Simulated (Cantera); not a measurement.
Reactions in the system H-N-O-V

Source: NASA polynomial tables (part measured, part estimated), evaluated in Cantera. Values are per mole of reaction as written; species without (g) are pure solids or liquids, kept so even where they would boil at 1 bar. VN, VO: taken at fixed stoichiometry.

2 H2O2(g) + 2 VN ⇌ 2 N(g) + 4 H(g) + V2O4

```json
[
 {"T (K)": "1700", "ΔH° (kJ)": "1184.1", "ΔS° (J/K)": "461.2", "ΔG° (kJ)": "400.1", "log10 K": "-12.29", "condensed phases": "VN(s), V2O4(s)"},
 {"T (K)": "1775", "ΔH° (kJ)": "1186.7", "ΔS° (J/K)": "462.7", "ΔG° (kJ)": "365.4", "log10 K": "-10.75", "condensed phases": "VN(s), V2O4(s)"},
 {"T (K)": "1850", "ΔH° (kJ)": "1302.3", "ΔS° (J/K)": "526.3", "ΔG° (kJ)": "328.6", "log10 K": "-9.28", "condensed phases": "VN(s), V2O4(l)"},
 {"T (K)": "1925", "ΔH° (kJ)": "1307.3", "ΔS° (J/K)": "528.9", "ΔG° (kJ)": "289.1", "log10 K": "-7.84", "condensed phases": "VN(s), V2O4(l)"},
 {"T (K)": "2000", "ΔH° (kJ)": "1312.1", "ΔS° (J/K)": "531.4", "ΔG° (kJ)": "249.3", "log10 K": "-6.51", "condensed phases": "VN(s), V2O4(l)"},
 {"T (K)": "2075", "ΔH° (kJ)": "1316.7", "ΔS° (J/K)": "533.6", "ΔG° (kJ)": "209.4", "log10 K": "-5.27", "condensed phases": "VN(s), V2O4(l)"},
 {"T (K)": "2150", "ΔH° (kJ)": "1321.1", "ΔS° (J/K)": "535.7", "ΔG° (kJ)": "169.3", "log10 K": "-4.11", "condensed phases": "VN(s), V2O4(l)"},
 {"T (K)": "2225", "ΔH° (kJ)": "1325.3", "ΔS° (J/K)": "537.7", "ΔG° (kJ)": "129.0", "log10 K": "-3.03", "condensed phases": "VN(s), V2O4(l)"},
 {"T (K)": "2300", "ΔH° (kJ)": "1329.3", "ΔS° (J/K)": "539.4", "ΔG° (kJ)": "88.6", "log10 K": "-2.01", "condensed phases": "VN(s), V2O4(l)"}
]
```

N2O(g) + 8 VO ⇌ 3 V2O3 + 2 VN

| T (K) | ΔH° (kJ) | ΔS° (J/K) | ΔG° (kJ) | log10 K | condensed phases |
|---|---|---|---|---|---|
| 1700 | -739.3 | -181.2 | -431.4 | 13.25 | VO(s), V2O3(s), VN(s) |
| 1775 | -741.6 | -182.5 | -417.7 | 12.29 | VO(s), V2O3(s), VN(s) |
| 1850 | -743.9 | -183.7 | -404.0 | 11.41 | VO(s), V2O3(s), VN(s) |
| 1925 | -746.3 | -185.0 | -390.2 | 10.59 | VO(s), V2O3(s), VN(s) |
| 2000 | -748.6 | -186.2 | -376.2 | 9.83 | VO(s), V2O3(s), VN(s) |
| 2075 | -1184.8 | -397.6 | -359.7 | 9.05 | VO(l), V2O3(s), VN(s) |
| 2150 | -1178.3 | -394.6 | -330.0 | 8.02 | VO(l), V2O3(s), VN(s) |
| 2225 | -1171.2 | -391.3 | -300.5 | 7.05 | VO(l), V2O3(s), VN(s) |
| 2300 | -1163.4 | -387.9 | -271.3 | 6.16 | VO(l), V2O3(s), VN(s) |
